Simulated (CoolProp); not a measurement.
R1234ze(Z) at 306.87 K and 0.0916 MPa is throttled through a valve to 0.033 MPa with no heat exchange. Each further row changes one setting.

Computed with CoolProp (reference Helmholtz-energy equation of state, Akasaka 2019).

| case | temperature change (K) | final density (kg/m³) |
|---|---|---|
| as stated | -2.1 | (withheld) |
| outlet pressure 0.0099 MPa | (withheld) | 0.448 |
| outlet pressure 0.0429 MPa | -1.7 | (withheld) |

Q: Fill in the missing entries.

A: 
- as stated, final density (kg/m³): 1.50
- outlet pressure 0.0099 MPa, temperature change (K): -2.9
- outlet pressure 0.0429 MPa, final density (kg/m³): 1.96
